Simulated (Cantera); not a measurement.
A closed system holds: 1 mol CuO, a varied amount of F₂, 0.63 mol O₂, equilibrated at 0.100 bar.

Method: chemical equilibrium by Gibbs-energy minimisation in Cantera with the NASA 1993 tables (ideal gas, pure condensed phases). Candidate condensed phases: Cu, CuF₂, CuO, Cu₂O; 13 gas species. Mutual solubility and eutectic melting of coexisting phases are not modelled. Kinetics and transport are ignored.

Stable condensed phases, one row left out:

```
T in °C \ n(F₂) in mol
         0.93  1.2  1.5  1.9  2.4    3  3.7  4.7
   1627     A    A    A    A    A    A    A    A
   1527     A    A    A    A    A    A    A    A
   1427     A    A    A    A    A    A    A    A
   1327     A    A    A    A    A    A    A    A
   1227     A    A    A    A    A    A    A    A
   1127     B    C    C    C    C    C    A    A
   1027     B    C    C    C    C    C    C    C
    827     D    C    C    C    C    C    C    C
    727     D    C    C    C    C    C    C    C
    627     D    C    C    C    C    C    C    C
    527     D    C    C    C    C    C    C    C
```

A: gas only; B: CuF₂ + Cu₂O; C: CuF₂; D: CuF₂ + CuO.

Problem. Give the row for 927 °C.

Solution. 0.93: CuF₂ + CuO; 1.2: CuF₂; 1.5: CuF₂; 1.9: CuF₂; 2.4: CuF₂; 3: CuF₂; 3.7: CuF₂; 4.7: CuF₂.
